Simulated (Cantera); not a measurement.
A closed system holds: 1 mol CHF3, 0.01 mol HCl, held at 1248 K and 0.000360 bar.

Method: chemical equilibrium by Gibbs-energy minimisation in Cantera with the NASA 1993 tables (ideal gas, pure condensed phases). Gases not in the tables: C2F6 and larger saturated fluorocarbons. Rates play no part.

```tsv
species	before	after
HF	0.664	0.642
CF4	0.329	0.267
Cl	0.00372	0.0449
HCl	0.00263	0.0323
Cl2	8.51e-5	0.0124
CClF3	8.53e-5	0.000881
CF2	1.38e-5	1.25e-5
C(graphite), mol	0.501	0.530
```
Gas species are given as mole fractions.

Problem. Name the change that produced these shifts.
A) HCl from 0.01 to 0.18 mol
B) HCl from 0.01 to 0.43 mol
C) pressure from 0.000360 bar to 0.000120 bar
D) temperature from 1248 K to 1025 K

Solution. A, HCl from 0.01 to 0.18 mol
